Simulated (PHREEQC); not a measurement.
Part of a PHREEQC output (ion-association model, wateq4f.dat) (species under 1e-09 mol/kgw left out):

```
Initial solution 1.

-----------------------------Solution composition------------------------------

	Elements           Molality       Moles

	Cl                1.070e-02   1.070e-02
	N(-3)             3.800e-03   3.800e-03
	Na                7.310e-03   7.310e-03

----------------------------Description of solution----------------------------

                                       pH  =   8.526      Charge balance
                                       pe  =   4.000
                        Activity of water  =   1.000
                 Ionic strength (mol/kgw)  =   1.070e-02
                       Mass of water (kg)  =   1.000e+00
                 Total alkalinity (eq/kg)  =   4.100e-04
                       Temperature (°C)  =  20.00
                  Electrical balance (eq)  =  -1.189e-17
 Percent error, 100*(Cat-|An|)/(Cat+|An|)  =  -0.00
                               Iterations  =   8
                                  Total H  = 1.110272e+02
                                  Total O  = 5.550622e+01

----------------------------Distribution of species----------------------------

                                               Log       Log       Log    mole V
   Species          Molality    Activity  Molality  Activity     Gamma  cm³/mol

   OH-             2.536e-06   2.277e-06    -5.596    -5.643    -0.047     (0)
   H+              3.269e-09   2.981e-09    -8.486    -8.526    -0.040      0.00
   H2O             5.551e+01   9.996e-01     1.744    -0.000     0.000     18.05
Cl            1.070e-02
   Cl-             1.070e-02   9.611e-03    -1.971    -2.017    -0.047     (0)
N(-3)         3.800e-03
   NH4+            3.393e-03   3.053e-03    -2.469    -2.515    -0.046     (0)
   NH3             4.075e-04   4.075e-04    -3.390    -3.390     0.000     (0)
Na            7.310e-03
   Na+             7.310e-03   6.586e-03    -2.136    -2.181    -0.045     (0)

------------------------------Saturation indices-------------------------------

  Phase               SI** log IAP   log K(293 K,   1 atm)

  H2(g)           -25.05    -28.18   -3.13  H2
  H2O(g)           -1.64     -0.00    1.64  H2O
  Halite           -5.77     -4.20    1.57  NaCl
  NH3(g)           -5.26     -3.39    1.87  NH3
  O2(g)           -34.81    -37.66   -2.85  O2

**For a gas, SI = log10(fugacity). Fugacity = pressure * phi / 1 atm.
  For ideal gases, phi = 1.
```

Question: What share of the N does its main species hold, and what mean charge does dissolved N carry?

Answer: NH4+ holds 89 % of the N; over all its species the charge per N is 0.89.

This is a speciation only: nothing precipitates in the calculation. Species that the database lacks are ignored. Rows of some solids may be left out of the saturation table. The pe isn't typed and stays at its default of 4, so the indices of metals, sulfur and redox gases mean little.
